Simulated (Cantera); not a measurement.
A freely propagating, adiabatic, planar premixed flame of C₂H₆ : O₂ : N₂ = 1 : 2.69 : 11.6 (molar parts), equivalence ratio 1.3, unburnt at 500 K and 435 Torr; mixture-averaged transport, grid criteria slope 0.08 and curve 0.16, no radiation.

Cantera simulation using GRI-Mech 3.0 (53 species, 325 reactions); the numbers are that mechanism's predictions, not measurements. Burning velocities carry a grid error of a few per cent, more on coarse grids.

**Question.** How do the results move with these cheaper or finer settings: unity-Lewis-number transport; multicomponent transport; multicomponent+Soret transport; grid criteria slope 0.5, curve 1; grid criteria slope 0.25, curve 0.5; grid criteria slope 0.03, curve 0.06?

**Answer.** 
```
setting                               laminar burning velocity  thermal thickness  peak x(H₂O₂)  peak x(O)  grid points
------------------------------------  ------------------------  -----------------  ------------  ---------  -----------
as above                                             76.0 cm/s           0.619 mm       6.88e-5    0.00111          147
unity-Lewis-number transport                         49.0 cm/s           0.836 mm       8.58e-5    0.00159          153
multicomponent transport                             76.0 cm/s           0.628 mm       7.01e-5    0.00111          149
multicomponent+Soret transport                       75.6 cm/s           0.623 mm       7.72e-5    0.00114          148
grid criteria slope 0.5, curve 1                     84.0 cm/s           0.679 mm       8.94e-5    0.00111           38
grid criteria slope 0.25, curve 0.5                  79.6 cm/s           0.644 mm       7.52e-5    0.00114           62
grid criteria slope 0.03, curve 0.06                 75.3 cm/s           0.614 mm       6.62e-5    0.00114          350
```
The base run took around 6 core-seconds (rough).
Unity Lewis numbers drop preferential diffusion, which matters most where H2 and H carry the flame; Soret adds thermal diffusion.
